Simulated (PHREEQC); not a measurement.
Solution A (0.97 mmol/kgw CuCl2) is mixed with solution B (0.018 mol CuSO4, 0.024 mol HCl and 6.9e-05 mol FeCl3 per kg of water) at 25 °C; shares are by mass of water, 1 kg in all. Oxygen alone is held at its pressure in air (log pO2 = -0.68). CO2 from the air is kept out. Only these solids could form: Goethite, Cu(OH)2, Brochantite, Antlerite, Atacamite, Chalcanthite.

The series has 11 steps of share of solution B, from 0 to 1.

All values are PHREEQC results (ion-association model, wateq4f.dat), not measurements.

**Question.** Which solids form, in which order, and at which step of the series does each first stand?

**Answer.** Goethite from share of solution B = 0.1 (pH 2.69).
